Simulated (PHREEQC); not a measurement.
PHREEQC input (ion-association model, phreeqc.dat):

```
SOLUTION 1
  temp 20
  units mol/kgw
  pH 7 charge
  S(6) 0.1048
  Cu(2) 0.0088
  N(5) 0.0042
  Na 0.192
END
```

Output (species under 1e-10 mol/kgw left out):

```
Initial solution 1.

-----------------------------Solution composition------------------------------

	Elements           Molality       Moles

	Cu(2)             8.800e-03   8.800e-03
	N(5)              4.200e-03   4.200e-03
	Na                1.920e-01   1.920e-01
	S(6)              1.048e-01   1.048e-01

----------------------------Description of solution----------------------------

                                       pH  =   2.952      Charge balance
                                       pe  =   4.000
    Specific Conductance (µS/cm,  20°C)  = 13773
                        Density (g/cm³)  =   1.01191
                               Volume (L)  =   1.00336
                        Activity of water  =   0.995
                 Ionic strength (mol/kgw)  =   2.669e-01
                       Mass of water (kg)  =   1.000e+00
                 Total alkalinity (eq/kg)  =  -4.200e-03
                       Temperature (°C)  =  20.00
                  Electrical balance (eq)  =  -3.467e-14
 Percent error, 100*(Cat-|An|)/(Cat+|An|)  =  -0.00
                               Iterations  =   7
                                  Total H  = 1.110166e+02
                                  Total O  = 5.593802e+01

----------------------------Distribution of species----------------------------

                                               Log       Log       Log    mole V
   Species          Molality    Activity  Molality  Activity     Gamma  cm³/mol

   H+              1.419e-03   1.118e-03    -2.848    -2.952    -0.104      0.00
   H2O             5.551e+01   9.951e-01     1.744    -0.002     0.000     18.05
Cu(2)         8.800e-03
   CuSO4           4.765e-03   5.067e-03    -2.322    -2.295     0.027     12.42
   Cu+2            4.035e-03   1.223e-03    -2.394    -2.913    -0.518    -25.67
   CuOH+           1.558e-08   1.088e-08    -7.807    -7.963    -0.156     (0)
   Cu2(OH)2+2      1.053e-10   3.129e-11    -9.977   -10.505    -0.527     (0)
N(5)          4.200e-03
   NO3-            4.200e-03   2.818e-03    -2.377    -2.550    -0.173     29.45
Na            1.920e-01
   Na+             1.741e-01   1.283e-01    -0.759    -0.892    -0.133     -1.11
   NaSO4-          1.792e-02   1.309e-02    -1.747    -1.883    -0.137     18.28
S(6)          1.048e-01
   SO4-2           7.933e-02   2.103e-02    -1.101    -1.677    -0.577     15.55
   NaSO4-          1.792e-02   1.309e-02    -1.747    -1.883    -0.137     18.28
   CuSO4           4.765e-03   5.067e-03    -2.322    -2.295     0.027     12.42
   HSO4-           2.781e-03   2.053e-03    -2.556    -2.688    -0.132     40.33

------------------------------Saturation indices-------------------------------

  Phase               SI** log IAP   log K(293 K,   1 atm)

  H2(g)           -13.94    -17.03   -3.09  H2
  H2O(g)           -1.64     -0.00    1.63  H2O
  O2(g)           -57.11    -59.96   -2.85  O2

**For a gas, SI = log10(fugacity). Fugacity = pressure * phi / 1 atm.
  For ideal gases, phi = 1.
```

No solid was allowed to form. Rows of some solids may be left out of the saturation table. The pe isn't typed and stays at its default of 4, so the indices of metals, sulfur and redox gases mean little.
